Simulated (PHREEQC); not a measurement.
Acid mine or pickling water: an equilibrium model

Synthetic water in mmol/kgw, 40 °C, pH 2.77, pe 8.5:

```
constituent  mmol/kgw
-----------  --------
Na                4.1
K                  13
Ca                 16
Mg              0.171
Cl               13.9
S(6)             19.3
Cu(2)           0.153
Zn             0.0659
```

Valence states are taken as typed.

Model: ion-association model, wateq4f.dat, run in PHREEQC.

Question: Give the saturation index SI = log(IAP/K) of Gypsum (CaSO4:2H2O), Epsomite (MgSO4:7H2O), Goslarite (ZnSO4:7H2O), before anything precipitates. Which could form?

Answer: Gypsum -0.04; Epsomite -4.62; Goslarite -5.21. All of them are undersaturated. (pH 2.77.)

Away from 25 °C the constants follow the database's enthalpies or fits; those with neither stay at their 25 °C values.

A positive SI says that a solid can form, not how fast.
